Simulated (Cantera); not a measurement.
Feed: 1 mol SiC, 0.015 mol CO2, 320 mol N2, at 1300 K.

These are equilibrium values from Cantera (NASA tables, ideal gas, pure condensed phases), not measurements of a reactor. Candidate condensed phases: C, Si, SiC, SiO2, Si2N2O, Si3N4; 34 gas species. N2 is the only nitrogen source here; it is nearly inert below about 1500 K, so the nitride shown seldom forms there in practice. Mutual solubility and eutectic melting of coexisting phases are not modelled. Rates play no part.

Task: Which condensed phases are stable at each of these points (P (Pa)): 0.100, 1, 10, 100, 1000, 10000, 100000, 1000000?

Result: 
```
P (Pa)                     condensed phases  Si condensed (%)
-------  ----------------------------------  ----------------
0.100                                SiC(s)              99.2
1                                    SiC(s)              99.2
10                       SiC(s) + Si2N2O(s)              99.8
100                      SiC(s) + Si2N2O(s)             100.0
1000     C(graphite) + Si2N2O(s) + Si3N4(s)             100.0
10000    C(graphite) + Si2N2O(s) + Si3N4(s)             100.0
100000   C(graphite) + Si2N2O(s) + Si3N4(s)             100.0
1000000  C(graphite) + Si2N2O(s) + Si3N4(s)             100.0
```

From 1.00e-6 bar to 1.00e-5 bar the condensed part is SiC(s). From 0.000100 bar to 0.00100 bar the condensed part is SiC(s) + Si2N2O(s). From 0.0100 bar to 10.0 bar the condensed part is C(graphite) + Si2N2O(s) + Si3N4(s).
